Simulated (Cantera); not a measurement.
A Cantera script and its output.

```python
import numpy as np
import cantera as ct

gas = ct.Solution("gri30.yaml")
gas.TPX = 550, 560000, {'C2H4': 1, 'O2': 3.8, 'N2': 16.3}
flame = ct.FreeFlame(gas, width=0.012)
flame.set_refine_criteria(ratio=3, slope=0.08, curve=0.16)
flame.transport_model = "unity-Lewis-number"
flame.solve(loglevel=0, auto=True)
z, T = flame.grid, flame.T
thick = (T[-1] - T[0]) / np.gradient(T, z).max()
show = ['C2H4', 'O2', 'H2O2', 'OH', 'CO', 'CH2CO']
print(f"laminar burning velocity  {flame.velocity[0] * 100:.3f} cm/s")
print(f"burnt temperature         {T[-1]:.1f} K")
print(f"thermal thickness         {thick * 1e3:.4f} mm")
print(f"grid points               {len(z)}")
z0 = z[flame.heat_release_rate.argmax()]
print(f"{'z/mm':>9s}{'T/K':>9s}{'u/(m/s)':>9s}" + "".join(f"{s:>11s}" for s in show))
rows = []
for k in (-3, -2, -1.5, -1, -0.5, -0.25, 0, 0.25, 0.5, 1, 2, 4, 8):
    zz = z0 + k * thick
    rows.append([k * thick, np.interp(zz, z, T), np.interp(zz, z, flame.velocity),
                 *(np.interp(zz, z, flame.X[gas.species_index(s)]) for s in show)])
    print(f"{rows[-1][0] * 1e3:9.3f}{rows[-1][1]:9.1f}{rows[-1][2]:9.3f}" + "".join(f"{x:11.3e}" for x in rows[-1][3:]))
```

Result:

```
laminar burning velocity  78.936 cm/s
burnt temperature         2208.0 K
thermal thickness         0.0721 mm
grid points               126
     z/mm      T/K  u/(m/s)       C2H4         O2       H2O2         OH         CO      CH2CO
   -0.216    550.5    0.790  4.737e-02  1.801e-01  4.660e-07  5.013e-12  2.025e-05  1.086e-06
   -0.144    552.5    0.793  4.729e-02  1.799e-01  2.427e-06  1.161e-10  1.059e-04  5.682e-06
   -0.108    560.3    0.804  4.699e-02  1.792e-01  9.781e-06  2.230e-09  4.330e-04  2.322e-05
   -0.072    609.3    0.876  4.504e-02  1.749e-01  5.271e-05  1.359e-07  2.500e-03  1.342e-04
   -0.036    908.1    1.315  3.270e-02  1.479e-01  2.257e-04  1.378e-05  1.548e-02  8.469e-04
   -0.018   1269.7    1.856  1.717e-02  1.139e-01  1.789e-04  2.886e-04  3.148e-02  1.721e-03
    0.000   1640.3    2.422  3.341e-03  7.780e-02  5.166e-06  1.996e-03  4.455e-02  1.380e-03
    0.018   1825.0    2.692  1.762e-04  5.923e-02  1.209e-06  4.446e-03  4.109e-02  2.945e-04
    0.036   1909.1    2.804  5.602e-06  5.230e-02  9.138e-07  5.507e-03  3.226e-02  3.454e-05
    0.072   2006.3    2.926  9.620e-09  4.650e-02  6.409e-07  5.802e-03  2.082e-02  5.081e-07
    0.144   2097.4    3.039  3.360e-13  4.224e-02  4.116e-07  5.069e-03  1.160e-02  4.546e-10
    0.288   2159.8    3.115  8.911e-19  3.974e-02  2.586e-07  3.797e-03  5.796e-03  2.943e-14
    0.577   2192.9    3.155  2.107e-24  3.850e-02  1.800e-07  2.744e-03  2.720e-03  8.490e-17
```

Computed with Cantera and GRI-Mech 3.0 (53 species, 325 reactions). GRI-Mech 3.0 was tuned for natural gas; its chemistry of ethylene as a main component is partial and can be far from experiment. Unity Lewis numbers drop preferential diffusion, which matters most where H2 and H carry the flame. Burning velocities carry a grid error of a few per cent, more on coarse grids.
